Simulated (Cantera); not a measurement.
Charge: 1 mol CHF3, 0.98 mol H2, equilibrated at 925 K and 75.0 Torr.

Method: chemical equilibrium by Gibbs-energy minimisation in Cantera with the NASA 1993 tables (ideal gas, pure condensed phases). Candidate condensed phases: C, C6H6, C7H8, C8H18; 95 gas species. Gases not in the tables: C2F6 and larger saturated fluorocarbons. The numbers say what is thermodynamically allowed, not how fast it happens.

Base state: HF 0.997, CF4 0.00337 (mole fractions); condensed: C(graphite).

Question: What changes in the equilibrium state with this change: H2 from 0.98 to 11 mol?

Answer: 
```tsv
species	before	after
H2	5.03e-9	0.753
HF	0.997	0.234
CH4	<1e-9	0.0129
CF4	0.00337	<1e-9
C(graphite), mol	0.990	0.835
```
